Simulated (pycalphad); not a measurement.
An equivalent pycalphad script:

```python
from pycalphad import Database, equilibrium, calculate, variables as v
import numpy as np
db = Database('COST507.tdb')
comps = ['SI', 'AL', 'C', 'VA']
phases = ['AL4C3', 'AL4SIC4', 'AL8SIC7', 'CSI', 'DIAMOND_A4', 'FCC_A1', 'GRAPHITE', 'LIQUID']
eq = equilibrium(db, comps, phases, {v.X('AL'): 0.857, v.X('C'): 0.018, v.T: np.arange(3050, 499, -75), v.P: 101325, v.N: 1}, output=['HM', 'SM'])
```

Computed with pycalphad from the COST 507 light-alloy database (1999), at 1 atm. No gas phase is included, though pure Al would boil below 2777 °C. The database dates from 1999; later assessments differ in places, in temperatures and in the compounds included. Amounts are mole fractions of atoms.

Results at three of the temperatures:

```
T = 2900.00 K, P = 101325 Pa, N = 1 mol of atoms
G = -226616 J/mol, H = 95623 J/mol, S = 111.12 J/(mol K)  (SER reference)
chemical potentials (J/mol): Si -248924, Al -224284, C -182763
phase             fraction      x(Si)      x(Al)       x(C)
LIQUID              1.0000     0.1250     0.8570     0.0180
```

```
T = 650.00 K, P = 101325 Pa, N = 1 mol of atoms
G = -22456 J/mol, H = 7795 J/mol, S = 46.54 J/(mol K)  (SER reference)
chemical potentials (J/mol): Si -15618, Al -22386, C -73291
phase             fraction      x(Si)      x(Al)       x(C)
FCC_A1              0.8380     0.0019     0.9981   1.64e-14
DIAMOND_A4          0.1209     1.0000   6.54e-09   5.02e-14
AL8SIC7             0.0411     0.0625     0.5000     0.4375
```

```
T = 500.00 K, P = 101325 Pa, N = 1 mol of atoms
G = -16001 J/mol, H = 3657 J/mol, S = 39.32 J/(mol K)  (SER reference)
chemical potentials (J/mol): Si -10615, Al -15579, C -73517
phase             fraction      x(Si)      x(Al)       x(C)
FCC_A1              0.8365   0.000131     0.9999      1e-14
DIAMOND_A4          0.1223     1.0000   1.22e-11      1e-14
AL8SIC7             0.0411     0.0625     0.5000     0.4375
```

Changes of the phase set, refined by bisection:

| T (°C) | phases above | phases below |
|---|---|---|
| 1749.2 | liquid | AL4C3 + liquid |
| 1461.0 | AL4C3 + liquid | AL4C3 + AL8SIC7 + liquid |
| 1448.5 | AL4C3 + AL8SIC7 + liquid | AL8SIC7 + liquid |
| 1044.8 | AL8SIC7 + liquid | AL4SIC4 + AL8SIC7 + liquid |
| 1025.7 | AL4SIC4 + AL8SIC7 + liquid | AL4SIC4 + liquid |
| 585.0 | AL4SIC4 + liquid | AL4SIC4 + diamond (Si) + liquid |
| 577.0 | AL4SIC4 + diamond (Si) + liquid | AL4SIC4 + diamond (Si) + fcc |
| 424 ± 1 | AL4SIC4 + diamond (Si) + fcc | AL8SIC7 + diamond (Si) + fcc |

Database names, with the compositions (at.%) that they take in these runs: AL4C3: Al 56 C 43 Si 1; AL8SIC7: Al 50 C 44 Si 6; AL4SIC4: Al 44 C 44 Si 11. FCC_A1 is fcc; DIAMOND_A4 is diamond (Si).
